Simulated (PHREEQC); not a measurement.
**Cooling-tower water (model solution)**

Model water analysis in mmol/kgw, 25 °C, pH 6.46, pe 11.8:

```
constituent           mmol/kgw
--------------------  --------
Na                        1.56
K                      0.00281
Ca                        5.29
Mg                       0.235
Cl                        2.29
S(6)                      1.38
Alkalinity (meq/kgw)      7.94
Si                     0.00878
Zn                       0.198
Cu(2)                  0.00553
Sr                       0.121
B                      0.00668
Li                     0.00216
```

Valence states are taken as typed.

Equilibrium calculation in PHREEQC: ion-association model, wateq4f.dat.

Give the saturation index SI = log(IAP/K) of Atacamite (Cu2(OH)3Cl), ZnCO3:H2O (ZnCO3:H2O), before anything precipitates. Which could form?

Atacamite -3.22; ZnCO3:H2O +0.04. Supersaturated: ZnCO3:H2O. (pH 6.46.)

The database's zinc carbonate complexes are estimates, stronger than later reviews accept.
